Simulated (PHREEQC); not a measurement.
Part of a PHREEQC output (ion-association model, phreeqc.dat) (species under 1e-09 mol/kgw left out):

```
Initial solution 1.

-----------------------------Solution composition------------------------------

	Elements           Molality       Moles

	Cl                5.220e-02   5.220e-02
	Fe(2)             1.100e-01   1.100e-01
	S(6)              1.100e-01   1.100e-01
	Zn                1.600e-03   1.600e-03

----------------------------Description of solution----------------------------

                                       pH  =   1.802      Charge balance
                                       pe  =   4.000
    Specific Conductance (µS/cm,  25°C)  = 17511
                        Density (g/cm³)  =   1.01379
                               Volume (L)  =   1.00486
                        Activity of water  =   0.996
                 Ionic strength (mol/kgw)  =   2.708e-01
                       Mass of water (kg)  =   1.000e+00
                 Total alkalinity (eq/kg)  =  -4.900e-02
                       Temperature (°C)  =  25.00
                  Electrical balance (eq)  =   7.505e-17
 Percent error, 100*(Cat-|An|)/(Cat+|An|)  =   0.00
                               Iterations  =   9
                                  Total H  = 1.110614e+02
                                  Total O  = 5.594622e+01

----------------------------Distribution of species----------------------------

                                               Log       Log       Log    mole V
   Species          Molality    Activity  Molality  Activity     Gamma  cm³/mol

   H+              2.005e-02   1.576e-02    -1.698    -1.802    -0.105      0.00
   H2O             5.551e+01   9.958e-01     1.744    -0.002     0.000     18.07
Cl            5.220e-02
   Cl-             5.086e-02   3.525e-02    -1.294    -1.453    -0.159     18.52
   FeCl+           1.306e-03   9.615e-04    -2.884    -3.017    -0.133     (0)
   ZnCl+           3.044e-05   2.117e-05    -4.517    -4.674    -0.158    -14.60
   ZnCl2           7.344e-07   7.816e-07    -6.134    -6.107     0.027    102.03
   ZnCl3-          4.445e-08   3.092e-08    -7.352    -7.510    -0.158     15.35
   ZnCl4-2         2.041e-09   5.463e-10    -8.690    -9.263    -0.572    147.88
Fe(2)         1.100e-01
   Fe+2            6.604e-02   1.976e-02    -1.180    -1.704    -0.524    -21.14
   FeSO4           3.709e-02   3.948e-02    -1.431    -1.404     0.027     18.97
   FeHSO4+         5.557e-03   4.090e-03    -2.255    -2.388    -0.133     (0)
   FeCl+           1.306e-03   9.615e-04    -2.884    -3.017    -0.133     (0)
S(6)          1.100e-01
   SO4-2           4.304e-02   1.124e-02    -1.366    -1.949    -0.583     16.36
   FeSO4           3.709e-02   3.948e-02    -1.431    -1.404     0.027     18.97
   HSO4-           2.339e-02   1.722e-02    -1.631    -1.764    -0.133     40.71
   FeHSO4+         5.557e-03   4.090e-03    -2.255    -2.388    -0.133     (0)
   ZnSO4           5.522e-04   5.877e-04    -3.258    -3.231     0.027     21.71
   Zn(SO4)2-2      1.830e-04   5.368e-05    -3.738    -4.270    -0.533     -9.28
Zn            1.600e-03
   Zn+2            8.336e-04   2.231e-04    -3.079    -3.651    -0.572    -24.40
   ZnSO4           5.522e-04   5.877e-04    -3.258    -3.231     0.027     21.71
   Zn(SO4)2-2      1.830e-04   5.368e-05    -3.738    -4.270    -0.533     -9.28
   ZnCl+           3.044e-05   2.117e-05    -4.517    -4.674    -0.158    -14.60
   ZnCl2           7.344e-07   7.816e-07    -6.134    -6.107     0.027    102.03
   ZnCl3-          4.445e-08   3.092e-08    -7.352    -7.510    -0.158     15.35
   ZnCl4-2         2.041e-09   5.463e-10    -8.690    -9.263    -0.572    147.88

------------------------------Saturation indices-------------------------------

  Phase               SI** log IAP   log K(298 K,   1 atm)

  H2(g)           -11.65    -14.75   -3.10  H2
  H2O(g)           -1.50     -0.00    1.50  H2O
  Melanterite      -1.46     -3.67   -2.21  FeSO4:7H2O
  O2(g)           -59.98    -62.87   -2.89  O2
  Zn(OH)2(e)      -11.55     -0.05   11.50  Zn(OH)2

**For a gas, SI = log10(fugacity). Fugacity = pressure * phi / 1 atm.
  For ideal gases, phi = 1.
```

What share of the S does its main species hold, and what mean charge does dissolved S carry?

SO4-2 holds 39 % of the S; over all its species the charge per S is -0.95.

Precipitation was switched off in this run. Rows of some solids may be left out of the saturation table. The pe isn't typed and stays at its default of 4, so the indices of metals, sulfur and redox gases mean little. The printed conductance leaves out ions that have no diffusion coefficient in the database.
